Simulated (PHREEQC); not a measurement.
PHREEQC input (ion-association model, wateq4f.dat):

```
SOLUTION 1
  temp 25
  units mol/kgw
  pH 7 charge
  F 0.0062
  S(6) 3.5e-05
  Cl 3.7e-05
  Na 3.7e-05
END
```

Output (species under 1e-10 mol/kgw left out):

```
Initial solution 1.

-----------------------------Solution composition------------------------------

	Elements           Molality       Moles

	Cl                3.700e-05   3.700e-05
	F                 6.200e-03   6.200e-03
	Na                3.700e-05   3.700e-05
	S(6)              3.500e-05   3.500e-05

----------------------------Description of solution----------------------------

                                       pH  =   2.758      Charge balance
                                       pe  =   4.000
                        Activity of water  =   1.000
                 Ionic strength (mol/kgw)  =   1.893e-03
                       Mass of water (kg)  =   1.000e+00
                 Total alkalinity (eq/kg)  =  -6.270e-03
                       Temperature (°C)  =  25.00
                  Electrical balance (eq)  =  -1.213e-14
 Percent error, 100*(Cat-|An|)/(Cat+|An|)  =  -0.00
                               Iterations  =   7
                                  Total H  = 1.110187e+02
                                  Total O  = 5.550636e+01

----------------------------Distribution of species----------------------------

                                               Log       Log       Log    mole V
   Species          Molality    Activity  Molality  Activity     Gamma  cm³/mol

   H+              1.826e-03   1.745e-03    -2.739    -2.758    -0.020      0.00
   H2O             5.551e+01   9.999e-01     1.744    -0.000     0.000     18.07
Cl            3.700e-05
   Cl-             3.700e-05   3.524e-05    -4.432    -4.453    -0.021     (0)
F             6.200e-03
   HF              4.314e-03   4.316e-03    -2.365    -2.365     0.000     (0)
   F-              1.732e-03   1.649e-03    -2.762    -2.783    -0.021     (0)
   H2F2            4.852e-05   4.854e-05    -4.314    -4.314     0.000     (0)
   HF2-            2.867e-05   2.731e-05    -4.543    -4.564    -0.021     (0)
   NaF             3.342e-08   3.343e-08    -7.476    -7.476     0.000     (0)
Na            3.700e-05
   Na+             3.696e-05   3.523e-05    -4.432    -4.453    -0.021     (0)
   NaF             3.342e-08   3.343e-08    -7.476    -7.476     0.000     (0)
   NaSO4-          4.667e-09   4.451e-09    -8.331    -8.352    -0.021     (0)
S(6)          3.500e-05
   SO4-2           3.051e-05   2.521e-05    -4.516    -4.598    -0.083     (0)
   HSO4-           4.486e-06   4.276e-06    -5.348    -5.369    -0.021     (0)
   NaSO4-          4.667e-09   4.451e-09    -8.331    -8.352    -0.021     (0)

------------------------------Saturation indices-------------------------------

  Phase               SI** log IAP   log K(298 K,   1 atm)

  H2(g)           -13.52    -16.67   -3.15  H2
  H2O(g)           -1.51     -0.00    1.51  H2O
  Halite          -10.49     -8.91    1.58  NaCl
  Mirabilite      -12.39    -13.51   -1.11  Na2SO4:10H2O
  O2(g)           -56.15    -59.05   -2.89  O2
  Thenardite      -13.33    -13.50   -0.18  Na2SO4

**For a gas, SI = log10(fugacity). Fugacity = pressure * phi / 1 atm.
  For ideal gases, phi = 1.
```

This is a speciation only: nothing precipitates in the calculation. Rows of some solids may be left out of the saturation table. The pe isn't typed and stays at its default of 4, so the indices of metals, sulfur and redox gases mean little.
